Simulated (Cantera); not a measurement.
## Dilute partial oxidation

A perfectly stirred reactor is fed with C2H6 : O2 : N2 = 0.0045 : 0.0075 : 1 (molar parts), equivalence ratio 2.1, at 11.8 atm; it is held at 1525 K, and followed from long to short residence time.

Detailed kinetics in Cantera: GRI-Mech 3.0 (53 species, 325 reactions). The pressure lies above the range GRI-Mech 3.0 was tuned for (to about 10 atm).

```tsv
τ (s)	x C2H6	x O2	x HO2	x HCO	x CH3	x CO
4.3	1.46e-6	3.31e-5	6.52e-9	4.90e-11	2.72e-6	0.00412
2.4	2.37e-6	5.44e-5	1.11e-8	5.61e-11	3.45e-6	0.00395
1.3	3.82e-6	8.70e-5	1.89e-8	7.23e-11	4.35e-6	0.00388
0.69	6.02e-6	0.000133	3.23e-8	1.04e-10	5.42e-6	0.00389
0.37	9.07e-6	0.000190	5.36e-8	1.62e-10	6.62e-6	0.00398
0.20	1.32e-5	0.000257	8.75e-8	2.62e-10	7.94e-6	0.00409
0.11	1.84e-5	0.000335	1.39e-7	4.31e-10	9.37e-6	0.00422
0.059	2.54e-5	0.000429	2.24e-7	7.40e-10	1.10e-5	0.00435
0.032	3.42e-5	0.000540	3.52e-7	1.28e-9	1.29e-5	0.00445
0.017	4.62e-5	0.000679	5.50e-7	2.29e-9	1.51e-5	0.00453
0.0094	6.11e-5	0.000843	8.18e-7	3.98e-9	1.77e-5	0.00456
```
x: mole fraction; the columns are a selection and need not sum to one.
